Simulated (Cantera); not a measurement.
An isothermal, constant-pressure homogeneous reactor starts with 0.337 % C2H4, 0.417 % O2, 99.2 % N2, equivalence ratio 2.4, at 1275 K and 19.0 bar.

Detailed kinetics in Cantera: GRI-Mech 3.0 (53 species, 325 reactions). GRI-Mech 3.0 was tuned for natural gas; its chemistry of ethylene as a main component is partial and can be far from experiment. The pressure lies above the range GRI-Mech 3.0 was tuned for (to about 10 atm).

x: mole fraction; the columns are a selection and need not sum to one.

```json
[
 {"t (s)": "3.00e-5", "x C2H4": "0.00337", "x O2": "0.00417", "x CH2O": "6.90e-11", "x C2H2": "1.87e-8", "x C2H6": "<1e-12"},
 {"t (s)": "0.000110", "x C2H4": "0.00337", "x O2": "0.00417", "x CH2O": "3.33e-9", "x C2H2": "7.06e-8", "x C2H6": "<1e-12"},
 {"t (s)": "0.000405", "x C2H4": "(withheld)", "x O2": "0.00261", "x CH2O": "0.000109", "x C2H2": "0.000151", "x C2H6": "4.67e-5"},
 {"t (s)": "0.00149", "x C2H4": "(withheld)", "x O2": "0.00101", "x CH2O": "3.88e-5", "x C2H2": "0.000257", "x C2H6": "3.29e-5"},
 {"t (s)": "0.00548", "x C2H4": "(withheld)", "x O2": "0.000382", "x CH2O": "1.27e-5", "x C2H2": "0.000318", "x C2H6": "1.71e-5"},
 {"t (s)": "0.0201", "x C2H4": "(withheld)", "x O2": "0.000125", "x CH2O": "3.32e-6", "x C2H2": "0.000388", "x C2H6": "7.22e-6"},
 {"t (s)": "0.0740", "x C2H4": "(withheld)", "x O2": "3.36e-5", "x CH2O": "7.54e-7", "x C2H2": "0.000461", "x C2H6": "2.41e-6"},
 {"t (s)": "0.272", "x C2H4": "(withheld)", "x O2": "6.85e-6", "x CH2O": "1.53e-7", "x C2H2": "0.000516", "x C2H6": "6.68e-7"},
 {"t (s)": "1.00", "x C2H4": "(withheld)", "x O2": "7.23e-7", "x CH2O": "1.84e-8", "x C2H2": "0.000544", "x C2H6": "2.34e-7"}
]
```

### Question
What belongs in the gaps?

### Answer

- 0.000405, x C2H4: 0.00190
- 0.00149, x C2H4: 0.000878
- 0.00548, x C2H4: 0.000513
- 0.0201, x C2H4: 0.000321
- 0.0740, x C2H4: 0.000203
- 0.272, x C2H4: 0.000133
- 1.00, x C2H4: 0.000100
